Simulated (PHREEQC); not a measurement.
## Hard or scaling water: an equilibrium model

Solution (25 °C): 0.022 mol/kgw BaCl2 and 0.016 mol/kgw NaF. Closed to the air; pH follows from the charge balance.

Equilibrium calculation in PHREEQC: ion-association model, wateq4f.dat.

Problem. Give the saturation index SI = log(IAP/K) of Halite (NaCl), BaF2 (BaF2), before anything precipitates. Which could form?

Solution. Halite -4.95; BaF2 -0.11. All of them are undersaturated. (pH 7.59.)

A positive SI says that a solid can form, not how fast.
